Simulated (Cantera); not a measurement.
A freely propagating, adiabatic, planar premixed flame of 4.42 % C₂H₆, 20.1 % O₂, 75.5 % N₂, unburnt at 425 K and 100.0 Torr; mixture-averaged transport, grid criteria slope 0.08 and curve 0.16, no radiation.

Model: GRI-Mech 3.0 (53 species, 325 reactions), integrated in Cantera. Burning velocities carry a grid error of a few per cent, more on coarse grids.

### Question
Predict: laminar burning velocity; thermal thickness; peak x(C₂H₂); peak x(H); peak x(CH₄); peak x(OH).

### Answer
laminar burning velocity: 80.7 cm/s
thermal thickness: 2.24 mm
peak x(C₂H₂): 0.000295
peak x(H): 0.00950
peak x(CH₄): 0.00132
peak x(OH): 0.00814
